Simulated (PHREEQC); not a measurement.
PHREEQC input (ion-association model, wateq4f.dat):

```
SOLUTION 1
  temp 25
  units mmol/kgw
  pH 7 charge
  S(-2) 0.33
  Cl 5.4
  Fe(2) 2.7
  C(4) 1 CO2(g) -3.4
END
```

Output (species under 1e-10 mol/kgw left out):

```
Initial solution 1.

-----------------------------Solution composition------------------------------

	Elements           Molality       Moles

	C(4)              1.400e-05   1.400e-05  Equilibrium with CO2(g)
	Cl                5.400e-03   5.400e-03
	Fe(2)             2.700e-03   2.700e-03
	S(-2)             3.300e-04   3.300e-04

----------------------------Description of solution----------------------------

                                       pH  =   4.777      Charge balance
                                       pe  =   4.000
                        Activity of water  =   1.000
                 Ionic strength (mol/kgw)  =   8.067e-03
                       Mass of water (kg)  =   1.000e+00
                 Total alkalinity (eq/kg)  =   2.546e-16
                       Total CO2 (mol/kg)  =   1.400e-05
                       Temperature (°C)  =  25.00
                  Electrical balance (eq)  =   1.170e-16
 Percent error, 100*(Cat-|An|)/(Cat+|An|)  =   0.00
                               Iterations  =  11
                                  Total H  = 1.110131e+02
                                  Total O  = 5.550625e+01

----------------------------Distribution of species----------------------------

                                               Log       Log       Log    mole V
   Species          Molality    Activity  Molality  Activity     Gamma  cm³/mol

   H+              1.816e-05   1.671e-05    -4.741    -4.777    -0.036      0.00
   OH-             6.593e-10   5.992e-10    -9.181    -9.222    -0.042     (0)
   H2O             5.551e+01   9.999e-01     1.744    -0.000     0.000     18.07
C(4)          1.400e-05
   CO2             1.353e-05   1.355e-05    -4.869    -4.868     0.001     (0)
   HCO3-           3.952e-07   3.608e-07    -6.403    -6.443    -0.040     (0)
   FeHCO3+         7.418e-08   6.753e-08    -7.130    -7.171    -0.041     (0)
Cl            5.400e-03
   Cl-             5.386e-03   4.896e-03    -2.269    -2.310    -0.041     (0)
   FeCl+           1.387e-05   1.265e-05    -4.858    -4.898    -0.040     (0)
Fe(2)         2.700e-03
   Fe+2            2.678e-03   1.872e-03    -2.572    -2.728    -0.156     (0)
   FeCl+           1.387e-05   1.265e-05    -4.858    -4.898    -0.040     (0)
   Fe(HS)2         7.642e-06   7.657e-06    -5.117    -5.116     0.001     (0)
   FeHCO3+         7.418e-08   6.753e-08    -7.130    -7.171    -0.041     (0)
   FeOH+           3.883e-08   3.542e-08    -7.411    -7.451    -0.040     (0)
   Fe(HS)3-        1.962e-09   1.786e-09    -8.707    -8.748    -0.041     (0)
S(-2)         3.300e-04
   H2S             3.124e-04   3.129e-04    -3.505    -3.505     0.001     (0)
   Fe(HS)2         7.642e-06   7.657e-06    -5.117    -5.116     0.001     (0)
   HS-             2.357e-06   2.143e-06    -5.628    -5.669    -0.042     (0)
   Fe(HS)3-        1.962e-09   1.786e-09    -8.707    -8.748    -0.041     (0)

------------------------------Saturation indices-------------------------------

  Phase               SI** log IAP   log K(298 K,   1 atm)

  CO2(g)           -3.40     -4.87   -1.47  CO2
  FeS(ppt)          0.30     -3.62   -3.92  FeS
  H2(g)           -17.55    -20.70   -3.15  H2
  H2O(g)           -1.51     -0.00    1.51  H2O
  H2S(g)           -2.51     -3.50   -1.00  H2S
  Mackinawite       1.03     -3.62   -4.65  FeS
  O2(g)           -48.08    -50.97   -2.89  O2
  Pyrite           21.97      3.49  -18.48  FeS2
  Siderite         -3.83    -14.72  -10.89  FeCO3
  Siderite(d)(3)   -4.27    -14.72  -10.45  FeCO3
  Sulfur            9.22     -5.81  -15.03  S

**For a gas, SI = log10(fugacity). Fugacity = pressure * phi / 1 atm.
  For ideal gases, phi = 1.
```

Precipitation was switched off in this run. Saturation is exceeded, for instance for Mackinawite, FeS(ppt); the values hold only as long as no solid forms. The polysulfide entries of wateq4f.dat were taken out for this run. Rows of some solids may be left out of the saturation table. The pe isn't typed and stays at its default of 4, so the indices of metals, sulfur and redox gases mean little.
